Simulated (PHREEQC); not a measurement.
PHREEQC input (ion-association model, wateq4f.dat):

```
SOLUTION 1
  temp 70
  units mmol/kgw
  pH 7 charge
  Br 9.9
  Cl 3.12
  Na 1.3
  Mg 0.91
END
```

Output (species under 1e-12 mol/kgw left out):

```
Initial solution 1.

-----------------------------Solution composition------------------------------

	Elements           Molality       Moles

	Br                9.900e-03   9.900e-03
	Cl                3.120e-03   3.120e-03
	Mg                9.100e-04   9.100e-04
	Na                1.300e-03   1.300e-03

----------------------------Description of solution----------------------------

                                       pH  =   2.053      Charge balance
                                       pe  =   4.000
                        Activity of water  =   1.000
                 Ionic strength (mol/kgw)  =   1.393e-02
                       Mass of water (kg)  =   1.000e+00
                 Total alkalinity (eq/kg)  =  -9.900e-03
                       Temperature (°C)  =  70.00
                  Electrical balance (eq)  =   2.136e-18
 Percent error, 100*(Cat-|An|)/(Cat+|An|)  =   0.00
                               Iterations  =  10
                                  Total H  = 1.110223e+02
                                  Total O  = 5.550622e+01

----------------------------Distribution of species----------------------------

                                               Log       Log       Log    mole V
   Species          Molality    Activity  Molality  Activity     Gamma  cm³/mol

   H+              9.900e-03   8.853e-03    -2.004    -2.053    -0.049      0.00
   OH-             1.988e-11   1.740e-11   -10.702   -10.759    -0.058     (0)
   H2O             5.551e+01   9.996e-01     1.744    -0.000     0.000     18.43
Br            9.900e-03
   Br-             9.900e-03   8.691e-03    -2.004    -2.061    -0.057     (0)
Cl            3.120e-03
   Cl-             3.120e-03   2.732e-03    -2.506    -2.563    -0.058     (0)
Mg            9.100e-04
   Mg+2            9.100e-04   5.566e-04    -3.041    -3.254    -0.213     (0)
   MgOH+           8.790e-12   7.791e-12   -11.056   -11.108    -0.052     (0)
Na            1.300e-03
   Na+             1.300e-03   1.143e-03    -2.886    -2.942    -0.056     (0)

------------------------------Saturation indices-------------------------------

  Phase               SI** log IAP   log K(343 K,   1 atm)

  Brucite         -13.38      0.85   14.24  Mg(OH)2
  H2(g)           -12.11    -15.42   -3.32  H2
  H2O(g)           -0.50     -0.00    0.50  H2O
  Halite           -7.18     -5.51    1.67  NaCl
  O2(g)           -45.82    -48.91   -3.09  O2

**For a gas, SI = log10(fugacity). Fugacity = pressure * phi / 1 atm.
  For ideal gases, phi = 1.
```

Precipitation was switched off in this run. Constants without temperature data keep their 25 °C values here. Rows of some solids may be left out of the saturation table. The pe isn't typed and stays at its default of 4, so the indices of metals, sulfur and redox gases mean little. Solids whose constants lack an enthalpy keep their 25 °C log K in the table.
